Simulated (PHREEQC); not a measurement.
PHREEQC input (Pitzer model, pitzer.dat):

```
SOLUTION 1
  temp 25
  units mol/kgw
  pH 7 charge
  Br 2.4
  Li 2.4
  B 0.013
  Cl 1.1
  Na 1.1
END
```

Output (species under 1e-08 mol/kgw left out):

```
Initial solution 1.

-----------------------------Solution composition------------------------------

	Elements           Molality       Moles

	B                 1.300e-02   1.300e-02
	Br                2.400e+00   2.400e+00
	Cl                1.100e+00   1.100e+00
	Li                2.400e+00   2.400e+00
	Na                1.100e+00   1.100e+00

----------------------------Description of solution----------------------------

                                       pH  =   4.889      Charge balance
                                       pe  =   4.000
    Specific Conductance (µS/cm,  25°C)  = 178175
                        Density (g/cm³)  =   1.17051
                               Volume (L)  =   1.08800
                        Activity of water  =   0.844
                 Ionic strength (mol/kgw)  =   3.500e+00
                       Mass of water (kg)  =   1.000e+00
                 Total alkalinity (eq/kg)  =   4.811e-15
                       Temperature (°C)  =  25.00
                  Electrical balance (eq)  =   1.184e-11
 Percent error, 100*(Cat-|An|)/(Cat+|An|)  =   0.00
                               Iterations  =  15
                         Gamma iterations  =   6
                      Osmotic coefficient  =   1.34102
                         Density of water  =   0.99704
                                  Total H  = 1.110514e+02
                                  Total O  = 5.554522e+01

----------------------------Distribution of species----------------------------

                                                    MacInnes  MacInnes
                                MacInnes       Log       Log       Log    mole V
   Species          Molality    Activity  Molality  Activity     Gamma  cm³/mol

   H+              3.350e-06   1.290e-05    -5.475    -4.889     0.586      0.00
   H2O             5.551e+01   8.441e-01     1.744    -0.074     0.000     18.07
B             1.300e-02
   B(OH)3          1.300e-02   1.283e-02    -1.886    -1.892    -0.006     39.23
   B(OH)4-         3.301e-06   4.840e-07    -5.481    -6.315    -0.834     (0)
   B3O3(OH)4-      4.505e-08   6.805e-09    -7.346    -8.167    -0.821     (0)
Br            2.400e+00
   Br-             2.400e+00   1.596e+00     0.380     0.203    -0.177     25.95
Cl            1.100e+00
   Cl-             1.100e+00   6.300e-01     0.041    -0.201    -0.242     19.66
Li            2.400e+00
   Li+             2.400e+00   6.995e+00     0.380     0.845     0.465     -0.03
Na            1.100e+00
   Na+             1.100e+00   1.806e+00     0.041     0.257     0.215      0.63

------------------------------Saturation indices-------------------------------

  Phase               SI** log IAP   log K(298 K,   1 atm)

  Borax           -10.11      2.36   12.46  Na2(B4O5(OH)4):8H2O
  Boric_acid,s     -1.86     -1.89   -0.03  B(OH)3
  H2O(g)           -1.58     -0.07    1.50  H2O
  Halite           -1.53      0.06    1.58  NaCl
  NaB5O8:5H2O     -10.06     -4.17    5.89  NaB5O8:5H2O
  NaBO2:4H2O       -6.53      3.03    9.57  NaBO2:4H2O

**For a gas, SI = log10(fugacity). Fugacity = pressure * phi / 1 atm.
  For ideal gases, phi = 1.
```

This is a speciation only: nothing precipitates in the calculation. In brines, pH and single-ion activities rest on the MacInnes convention. Rows of some solids may be left out of the saturation table. The pe isn't typed and stays at its default of 4, so the indices of metals, sulfur and redox gases mean little.
